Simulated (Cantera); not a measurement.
**Titanium nitride, carbide and oxide coatings: Ti(OiPr)₄ + CH₄ + N₂**

Charge: 1 mol Ti(OiPr)₄, 4.6 mol CH₄, 39 mol N₂, held at 20.3 Torr.

Method: chemical equilibrium by Gibbs-energy minimisation in Cantera with the NASA 1993 tables (ideal gas, pure condensed phases). Candidate condensed phases: C, C₆H₆, C₇H₈, C₈H₁₈, H₂O, Ti, TiC, TiN, TiO, TiO₂, Ti₂O₃, Ti₃O₅, Ti₄O₇; 139 gas species. The feed counts by its element totals alone. TiN, TiC: taken at fixed stoichiometry. Condensed phases not in the tables: solid solutions among these carbides, nitrides and lower oxides. The numbers say what is thermodynamically allowed, not how fast it happens.

From 1177 °C to 1252 °C the condensed part is C(graphite) + TiN(s). From 1277 °C to 1452 °C the condensed part is C(graphite) + TiC(s).

```json
[
 {"T (°C)": "1177", "log p N₂": "-1.80", "log p H₂": "-2.02", "log p CO": "-2.78", "log p HCN": "-5.05", "n C(graphite)": "12.6", "n TiN(s)": "1.00", "n TiC(s)": "0"},
 {"T (°C)": "1202", "log p N₂": "-1.80", "log p H₂": "-2.02", "log p CO": "-2.78", "log p HCN": "-4.96", "n C(graphite)": "12.6", "n TiN(s)": "1.00", "n TiC(s)": "0"},
 {"T (°C)": "1227", "log p N₂": "-1.80", "log p H₂": "-2.02", "log p CO": "-2.78", "log p HCN": "-4.89", "n C(graphite)": "12.6", "n TiN(s)": "1.00", "n TiC(s)": "0"},
 {"T (°C)": "1252", "log p N₂": "-1.80", "log p H₂": "-2.02", "log p CO": "-2.78", "log p HCN": "-4.81", "n C(graphite)": "12.6", "n TiN(s)": "1.00", "n TiC(s)": "0"},
 {"T (°C)": "1277", "log p N₂": "-1.80", "log p H₂": "-2.02", "log p CO": "-2.79", "log p HCN": "-4.74", "n C(graphite)": "11.6", "n TiN(s)": "0", "n TiC(s)": "1.00"},
 {"T (°C)": "1302", "log p N₂": "-1.80", "log p H₂": "-2.02", "log p CO": "-2.79", "log p HCN": "-4.67", "n C(graphite)": "11.5", "n TiN(s)": "0", "n TiC(s)": "1.00"},
 {"T (°C)": "1327", "log p N₂": "-1.80", "log p H₂": "-2.02", "log p CO": "-2.79", "log p HCN": "-4.60", "n C(graphite)": "11.5", "n TiN(s)": "0", "n TiC(s)": "1.00"},
 {"T (°C)": "1352", "log p N₂": "-1.80", "log p H₂": "-2.02", "log p CO": "-2.79", "log p HCN": "-4.53", "n C(graphite)": "11.5", "n TiN(s)": "0", "n TiC(s)": "1.00"},
 {"T (°C)": "1377", "log p N₂": "-1.80", "log p H₂": "-2.03", "log p CO": "-2.79", "log p HCN": "-4.47", "n C(graphite)": "11.5", "n TiN(s)": "0", "n TiC(s)": "1.00"},
 {"T (°C)": "1402", "log p N₂": "-1.80", "log p H₂": "-2.03", "log p CO": "-2.79", "log p HCN": "-4.41", "n C(graphite)": "11.5", "n TiN(s)": "0", "n TiC(s)": "1.00"},
 {"T (°C)": "1427", "log p N₂": "-1.80", "log p H₂": "-2.03", "log p CO": "-2.79", "log p HCN": "-4.35", "n C(graphite)": "11.5", "n TiN(s)": "0", "n TiC(s)": "1.00"},
 {"T (°C)": "1452", "log p N₂": "-1.80", "log p H₂": "-2.03", "log p CO": "-2.79", "log p HCN": "-4.29", "n C(graphite)": "11.5", "n TiN(s)": "0", "n TiC(s)": "1.00"}
]
```
log p: log10 of the partial pressure in bar; n: condensed amount in mol.
